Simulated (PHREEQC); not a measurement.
Part of a PHREEQC output (ion-association model, phreeqc.dat) (species under 1e-09 mol/kgw left out):

```
Initial solution 1.

-----------------------------Solution composition------------------------------

	Elements           Molality       Moles

	Cl                1.100e-02   1.100e-02
	Cu(2)             3.400e-03   3.400e-03
	K                 1.100e-02   1.100e-02
	N(5)              6.800e-03   6.800e-03
	S(6)              6.300e-03   6.300e-03

----------------------------Description of solution----------------------------

                                       pH  =   2.035      Charge balance
                                       pe  =   4.000
    Specific Conductance (µS/cm,  25°C)  = 5976
                        Density (g/cm³)  =   0.99854
                               Volume (L)  =   1.00354
                        Activity of water  =   0.999
                 Ionic strength (mol/kgw)  =   3.353e-02
                       Mass of water (kg)  =   1.000e+00
                 Total alkalinity (eq/kg)  =  -1.260e-02
                       Temperature (°C)  =  25.00
                  Electrical balance (eq)  =   6.098e-13
 Percent error, 100*(Cat-|An|)/(Cat+|An|)  =   0.00
                               Iterations  =   9
                                  Total H  = 1.110250e+02
                                  Total O  = 5.555182e+01

----------------------------Distribution of species----------------------------

                                               Log       Log       Log    mole V
   Species          Molality    Activity  Molality  Activity     Gamma  cm³/mol

   H+              1.062e-02   9.236e-03    -1.974    -2.035    -0.061      0.00
   H2O             5.551e+01   9.992e-01     1.744    -0.000     0.000     18.07
Cl            1.100e-02
   Cl-             1.096e-02   9.195e-03    -1.960    -2.036    -0.076     18.22
   CuCl+           4.373e-05   3.677e-05    -4.359    -4.434    -0.075      0.79
   CuCl2           1.802e-07   1.816e-07    -6.744    -6.741     0.003     31.02
Cu(2)         3.400e-03
   Cu+2            2.796e-03   1.486e-03    -2.554    -2.828    -0.274    -26.20
   CuSO4           5.605e-04   5.648e-04    -3.251    -3.248     0.003     13.09
   CuCl+           4.373e-05   3.677e-05    -4.359    -4.434    -0.075      0.79
   CuCl2           1.802e-07   1.816e-07    -6.744    -6.741     0.003     31.02
   CuOH+           1.912e-09   1.608e-09    -8.719    -8.794    -0.075     (0)
K             1.100e-02
   K+              1.086e-02   9.103e-03    -1.964    -2.041    -0.077      9.14
   KSO4-           1.401e-04   1.191e-04    -3.854    -3.924    -0.070     34.25
N(5)          6.800e-03
   NO3-            6.800e-03   5.668e-03    -2.167    -2.247    -0.079     29.64
S(6)          6.300e-03
   SO4-2           3.618e-03   1.862e-03    -2.442    -2.730    -0.289     15.08
   HSO4-           1.981e-03   1.672e-03    -2.703    -2.777    -0.074     40.42
   CuSO4           5.605e-04   5.648e-04    -3.251    -3.248     0.003     13.09
   KSO4-           1.401e-04   1.191e-04    -3.854    -3.924    -0.070     34.25

------------------------------Saturation indices-------------------------------

  Phase               SI** log IAP   log K(298 K,   1 atm)

  H2(g)           -12.12    -15.22   -3.10  H2
  H2O(g)           -1.50     -0.00    1.50  H2O
  O2(g)           -59.05    -61.94   -2.89  O2
  Sylvite          -4.98     -4.08    0.90  KCl

**For a gas, SI = log10(fugacity). Fugacity = pressure * phi / 1 atm.
  For ideal gases, phi = 1.
```

Question: What share of the S does its main species hold, and what mean charge does dissolved S carry?

Answer: SO4-2 holds 57 % of the S; over all its species the charge per S is -1.49.

No solid was allowed to form. Rows of some solids may be left out of the saturation table. The pe isn't typed and stays at its default of 4, so the indices of metals, sulfur and redox gases mean little.
